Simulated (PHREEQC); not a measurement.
KI is added in steps, without added water, to 1 kg of water holding 0.12 mol CdCl2, 0.0016 mol CaCl2, 0.018 mol NaF and 0.003 mol Na2SO4, at 25 °C. Oxygen alone is held at its pressure in air (log pO2 = -0.68). The system is closed to CO2. The run lets Gypsum, Fluorite, Portlandite, Cd(OH)2, CdOHCl, Halite, Mirabilite, CdF2 precipitate or redissolve, and no other solid.

Base run: PHREEQC, ion-association model, wateq4f.dat. Each further column changes one thing. The table gives pH.

| KI added (mol) | base | CaCl2 from 0.0016 to 0.0008 mol/kgw | NaF replaced by NaHSO4 at the same molality | CdCl2 left out | no solid may form |
|---|---|---|---|---|---|
| 0 | 5.92 | 5.94 | 1.96 | 7.63 | 5.96 |
| 0.01 | 5.93 | 5.95 | 1.96 | 7.62 | 5.97 |
| 0.02 | 5.94 | 5.96 | 1.96 | 7.61 | 5.98 |
| 0.03 | 5.95 | 5.97 | 1.96 | 7.60 | 5.99 |
| 0.04 | 5.96 | 5.98 | 1.96 | 7.59 | 6.00 |
| 0.05 | 5.97 | 5.99 | 1.96 | 7.59 | 6.01 |
| 0.06 | 5.98 | 6.00 | 1.97 | 7.58 | 6.02 |
| 0.07 | 5.99 | 6.01 | 1.97 | 7.58 | 6.03 |
| 0.08 | 6.00 | 6.02 | 1.97 | 7.57 | 6.04 |
| 0.09 | 6.00 | 6.03 | 1.97 | 7.57 | 6.05 |
| 0.1 | 6.01 | 6.04 | 1.97 | 7.57 | 6.05 |
| 0.11 | 6.02 | 6.04 | 1.97 | 7.56 | 6.06 |
| 0.12 | 6.03 | 6.05 | 1.97 | 7.56 | 6.07 |

 In at least one series the solution becomes supersaturated in solids that the run did not let form, among them Fluorite. Solids allowed in the column 'NaF replaced by NaHSO4 at the same molality': Gypsum, Portlandite, Cd(OH)2, CdOHCl, Halite, Mirabilite. Solids allowed in the column 'CdCl2 left out': Gypsum, Fluorite, Portlandite, Halite, Mirabilite.
